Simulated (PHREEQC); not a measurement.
**Buffer (model solution)**

Dissolve 0.14 mol/kgw HF, 0.0012 mol/kgw KOH and 0.07 mol/kgw NaCl at 10 °C. Closed to the air; pH follows from the charge balance.

All values are PHREEQC results (ion-association model, phreeqc.dat), not measurements.

**Question.** Give the saturation index SI = log(IAP/K) of Halite (NaCl), Sylvite (KCl), before anything precipitates. Which could form?

**Answer.** Halite -4.07; Sylvite -5.11. All of them are undersaturated. (pH 1.91.)

Constants without temperature data keep their 25 °C values here.
